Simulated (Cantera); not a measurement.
# Reactions in the system H-Li-O

Standard-state values (1 bar) from the NASA 1993 polynomials, evaluated with Cantera. Values are per mole of reaction as written; species without (g) are pure solids or liquids, kept so even where they would boil at 1 bar.

O2(g) + 2 H2O(g) + 4 Li → 4 LiOH

```tsv
T (K)	ΔH° (kJ)	ΔS° (J/K)	ΔG° (kJ)	log10 K	condensed phases
423	-1454.1	-522.2	-1233.2	152.29	Li(s), LiOH(s)
473	-1464.8	-545.7	-1206.7	133.26	Li(l), LiOH(s)
523	-1463.2	-542.4	-1179.5	117.80	Li(l), LiOH(s)
573	-1461.1	-538.5	-1152.5	105.06	Li(l), LiOH(s)
623	-1458.6	-534.4	-1125.7	94.38	Li(l), LiOH(s)
673	-1455.8	-530.0	-1099.0	85.30	Li(l), LiOH(s)
```
